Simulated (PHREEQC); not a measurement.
PHREEQC input (ion-association model, wateq4f.dat):

```
SOLUTION_SPECIES
  PO4-3 + 3H+ = H3PO4  # constants of phreeqc.dat
    -log_k 21.721
    -delta_h -10.1 kJ
SOLUTION 1
  temp 20
  units mmol/kgw
  pH 7 charge
  P 6
  K 6
  C(4) 0.063
  Na 0.126
END
```

Output (species under 1e-12 mol/kgw left out):

```
Initial solution 1.

-----------------------------Solution composition------------------------------

	Elements           Molality       Moles

	C(4)              6.300e-05   6.300e-05
	K                 6.000e-03   6.000e-03
	Na                1.260e-04   1.260e-04
	P                 6.000e-03   6.000e-03

----------------------------Description of solution----------------------------

                                       pH  =   5.440      Charge balance
                                       pe  =   4.000
                        Activity of water  =   1.000
                 Ionic strength (mol/kgw)  =   6.253e-03
                       Mass of water (kg)  =   1.000e+00
                 Total alkalinity (eq/kg)  =   1.260e-04
                       Total CO2 (mol/kg)  =   6.300e-05
                       Temperature (°C)  =  20.00
                  Electrical balance (eq)  =   3.938e-17
 Percent error, 100*(Cat-|An|)/(Cat+|An|)  =   0.00
                               Iterations  =   9
                                  Total H  = 1.110243e+02
                                  Total O  = 5.553035e+01

----------------------------Distribution of species----------------------------

                                               Log       Log       Log    mole V
   Species          Molality    Activity  Molality  Activity     Gamma  cm³/mol

   H+              3.915e-06   3.634e-06    -5.407    -5.440    -0.032      0.00
   OH-             2.033e-09   1.868e-09    -8.692    -8.729    -0.037     (0)
   H2O             5.551e+01   9.998e-01     1.744    -0.000     0.000     18.05
C(4)          6.300e-05
   CO2             5.605e-05   5.613e-05    -4.251    -4.251     0.001     (0)
   HCO3-           6.950e-06   6.410e-06    -5.158    -5.193    -0.035     (0)
   NaHCO3          4.176e-10   4.182e-10    -9.379    -9.379     0.001     (0)
   CO3-2           1.026e-10   7.430e-11    -9.989   -10.129    -0.140     (0)
K             6.000e-03
   K+              5.999e-03   5.514e-03    -2.222    -2.258    -0.037     (0)
   KHPO4-          1.048e-06   9.670e-07    -5.979    -6.015    -0.035     (0)
Na            1.260e-04
   Na+             1.260e-04   1.160e-04    -3.900    -3.935    -0.036     (0)
   NaHPO4-         2.206e-08   2.035e-08    -7.656    -7.692    -0.035     (0)
   NaHCO3          4.176e-10   4.182e-10    -9.379    -9.379     0.001     (0)
P             6.000e-03
   H2PO4-          5.872e-03   5.416e-03    -2.231    -2.266    -0.035     (0)
   HPO4-2          1.246e-04   8.994e-05    -3.904    -4.046    -0.142     (0)
   H3PO4           2.723e-06   2.727e-06    -5.565    -5.564     0.001     (0)
   KHPO4-          1.048e-06   9.670e-07    -5.979    -6.015    -0.035     (0)
   NaHPO4-         2.206e-08   2.035e-08    -7.656    -7.692    -0.035     (0)
   PO4-3           2.100e-11   1.008e-11   -10.678   -10.997    -0.319     (0)

------------------------------Saturation indices-------------------------------

  Phase               SI** log IAP   log K(293 K,   1 atm)

  CO2(g)           -2.84     -4.25   -1.41  CO2
  H2(g)           -18.88    -22.01   -3.13  H2
  H2O(g)           -1.64     -0.00    1.64  H2O
  Nahcolite        -8.53     -9.13   -0.59  NaHCO3
  Natron          -16.49    -18.00   -1.51  Na2CO3:10H2O
  O2(g)           -47.15    -50.01   -2.85  O2
  Thermonatrite   -18.16    -18.00    0.16  Na2CO3:H2O
  Trona           -26.56    -27.13   -0.57  NaHCO3:Na2CO3:2H2O

**For a gas, SI = log10(fugacity). Fugacity = pressure * phi / 1 atm.
  For ideal gases, phi = 1.
```

No solid was allowed to form. Complexes and solids missing from the database can't appear. H3PO4, which wateq4f.dat lacks, is added to it with the constant of phreeqc.dat. Rows of some solids may be left out of the saturation table. The pe isn't typed and stays at its default of 4, so the indices of metals, sulfur and redox gases mean little.
